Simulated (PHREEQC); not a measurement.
Dissolve 0.046 mol/kgw NH4HF2, 0.0001 mol/kgw (NH4)2SiF6, 0.00015 mol/kgw H3PO4 and 4.9e-05 mol/kgw HCl at 25 °C. It is in equilibrium with CO2 at log p = -3.4 (atm). Otherwise closed; pH follows from the charge balance.

Equilibrium calculation in PHREEQC: ion-association model, phreeqc.dat.

```json
{
 "pH": "3.10",
 "ionic_strength": "0.0472 mol/kgw",
 "total_alkalinity": "-46.6 meq/kg"
}
```

```csv
species,molality,activity,log γ
NH4+,0.0462,0.0372,-0.094
F-,0.0406,0.0331,-0.089
HF,0.0391,0.0396,0.005
HF2-,0.00610,0.00503,-0.084
H+,0.000930,0.000797,-0.067
H2PO4-,0.000137,0.000114,-0.080
```

Precipitation was switched off in this run. Complexes and solids missing from the database can't appear. SiF6-2 is the database's only silicon fluoride.
